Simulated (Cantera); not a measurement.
What does this Cantera script print?

```python
import numpy as np
import cantera as ct

gas = ct.Solution("gri30.yaml")
gas.TPX = 1048, 1200000, {'C2H4': 1, 'O2': 1.88, 'N2': 7.05}
reactor = ct.IdealGasConstPressureReactor(gas, energy="on", clone=False)
net = ct.ReactorNet([reactor])
net.rtol, net.atol = 1e-08, 1e-16
show = ['C2H4', 'O2', 'HCN', 'CH2O', 'CO']
times = np.geomspace(7e-06, 7, 10)

steps = ct.SolutionArray(gas, extra=["t"])
rows = []
print(f"{'t/s':>10s}{'T/K':>9s}{'P/Pa':>11s}" + "".join(f"{s:>11s}" for s in show))
for t in times:
    while net.time < t:
        t_next = net.step()
        steps.append(gas.state, t=t_next)
    rows.append([np.interp(t, steps.t, y) for y in (steps.T, steps.P, *steps(*show).X.T)])
    print(f"{t:10.3e}{rows[-1][0]:9.1f}{rows[-1][1]:11.4g}" + "".join(f"{x:11.3e}" for x in rows[-1][2:]))
rate = np.gradient(steps.T, steps.t)
print("integrator steps:", len(steps.t))
if steps.T.max() > steps.T[0] + 200:
    print(f"time of steepest temperature rise: {steps.t[rate.argmax()]:.4e} s")
gas.TPX = 1048, 1200000, {'C2H4': 1, 'O2': 1.88, 'N2': 7.05}
gas.equilibrate("HP")
print(f"equilibrium (HP): T = {gas.T:.1f} K  " + "  ".join(f"{s} {gas[s].X[0]:.3e}" for s in show))
```

Output:

```
       t/s      T/K       P/Pa       C2H4         O2        HCN       CH2O         CO
 7.000e-06   1048.0    1.2e+06  1.007e-01  1.893e-01  2.728e-29  1.570e-14  3.740e-14
 3.249e-05   1048.0    1.2e+06  1.007e-01  1.893e-01  1.620e-28  1.108e-13  2.630e-13
 1.508e-04   1048.0    1.2e+06  1.007e-01  1.893e-01  1.149e-27  9.407e-13  2.198e-12
 7.000e-04   1048.0    1.2e+06  1.007e-01  1.893e-01  8.318e-27  6.764e-12  1.577e-11
 3.249e-03   1048.0    1.2e+06  1.007e-01  1.893e-01  8.105e-26  4.839e-11  1.152e-10
 1.508e-02   1048.0    1.2e+06  1.007e-01  1.893e-01  4.629e-24  1.810e-09  4.490e-09
 7.000e-02   2698.2    1.2e+06  6.747e-17  6.402e-05  3.617e-07  4.139e-08  1.406e-01
 3.249e-01   2698.2    1.2e+06  6.747e-17  6.402e-05  3.617e-07  4.139e-08  1.406e-01
 1.508e+00   2698.2    1.2e+06  6.747e-17  6.402e-05  3.617e-07  4.139e-08  1.406e-01
 7.000e+00   2698.2    1.2e+06  6.747e-17  6.402e-05  3.617e-07  4.139e-08  1.406e-01
integrator steps: 2060
time of steepest temperature rise: 2.6823e-02 s
equilibrium (HP): T = 2698.2 K  C2H4 7.295e-17  O2 6.402e-05  HCN 3.617e-07  CH2O 4.139e-08  CO 1.406e-01
```

Model: GRI-Mech 3.0 (53 species, 325 reactions), integrated in Cantera. GRI-Mech 3.0 was tuned for natural gas; its chemistry of ethylene as a main component is partial and can be far from experiment. The pressure lies above the range GRI-Mech 3.0 was tuned for (to about 10 atm).
